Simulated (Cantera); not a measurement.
Input (Python, Cantera):

```python
import numpy as np
import cantera as ct

gas = ct.Solution("gri30.yaml")
gas.TPX = 550, 500000, {'C2H4': 1, 'O2': 2.14, 'N2': 8.06}
flame = ct.FreeFlame(gas, width=0.013)
flame.set_refine_criteria(ratio=3, slope=0.08, curve=0.16)
flame.transport_model = "unity-Lewis-number"
flame.solve(loglevel=0, auto=True)
z, T = flame.grid, flame.T
thick = (T[-1] - T[0]) / np.gradient(T, z).max()
show = ['C2H4', 'O2', 'HO2', 'NO', 'O', 'H']
print(f"laminar burning velocity  {flame.velocity[0] * 100:.3f} cm/s")
print(f"burnt temperature         {T[-1]:.1f} K")
print(f"thermal thickness         {thick * 1e3:.4f} mm")
print(f"grid points               {len(z)}")
z0 = z[flame.heat_release_rate.argmax()]
print(f"{'z/mm':>9s}{'T/K':>9s}{'u/(m/s)':>9s}" + "".join(f"{s:>11s}" for s in show))
rows = []
for k in (-3, -2, -1.5, -1, -0.5, -0.25, 0, 0.25, 0.5, 1, 2, 4, 8):
    zz = z0 + k * thick
    rows.append([k * thick, np.interp(zz, z, T), np.interp(zz, z, flame.velocity),
                 *(np.interp(zz, z, flame.X[gas.species_index(s)]) for s in show)])
    print(f"{rows[-1][0] * 1e3:9.3f}{rows[-1][1]:9.1f}{rows[-1][2]:9.3f}" + "".join(f"{x:11.3e}" for x in rows[-1][3:]))
```

It prints:

```
laminar burning velocity  122.292 cm/s
burnt temperature         2428.4 K
thermal thickness         0.0590 mm
grid points               146
     z/mm      T/K  u/(m/s)       C2H4         O2        HO2         NO          O          H
   -0.177    550.3    1.224  8.927e-02  1.910e-01  7.177e-07  1.033e-09  6.778e-13  1.010e-13
   -0.118    552.5    1.229  8.914e-02  1.908e-01  5.888e-06  8.591e-09  3.073e-11  4.710e-12
   -0.089    558.5    1.242  8.878e-02  1.902e-01  2.070e-05  3.184e-08  4.279e-10  7.151e-11
   -0.059    608.5    1.357  8.581e-02  1.850e-01  1.467e-04  3.003e-07  2.646e-08  7.137e-09
   -0.030   1011.9    2.303  6.043e-02  1.414e-01  8.612e-04  6.661e-06  6.656e-06  2.309e-05
   -0.015   1460.1    3.416  3.084e-02  9.123e-02  7.571e-04  1.960e-05  1.524e-04  7.273e-04
    0.000   1856.4    4.457  8.106e-03  4.683e-02  1.827e-04  3.892e-05  5.174e-04  3.323e-03
    0.015   2097.8    5.092  9.444e-04  2.083e-02  3.318e-05  6.747e-05  9.390e-04  7.230e-03
    0.030   2207.3    5.367  5.566e-05  9.161e-03  9.870e-06  9.882e-05  1.331e-03  1.026e-02
    0.059   2274.7    5.519  1.108e-07  2.979e-03  3.270e-06  1.396e-04  1.434e-03  1.177e-02
    0.118   2324.5    5.620  4.760e-11  1.343e-03  1.619e-06  1.642e-04  9.131e-04  9.588e-03
    0.236   2369.0    5.707  3.279e-14  6.361e-04  7.531e-07  1.759e-04  4.324e-04  6.384e-03
    0.472   2400.7    5.769  3.572e-17  2.577e-04  2.795e-07  1.829e-04  1.723e-04  3.917e-03
```

Detailed kinetics in Cantera: GRI-Mech 3.0 (53 species, 325 reactions). GRI-Mech 3.0 was tuned for natural gas; its chemistry of ethylene as a main component is partial and can be far from experiment. Unity Lewis numbers drop preferential diffusion, which matters most where H2 and H carry the flame. Burning velocities carry a grid error of a few per cent, more on coarse grids.
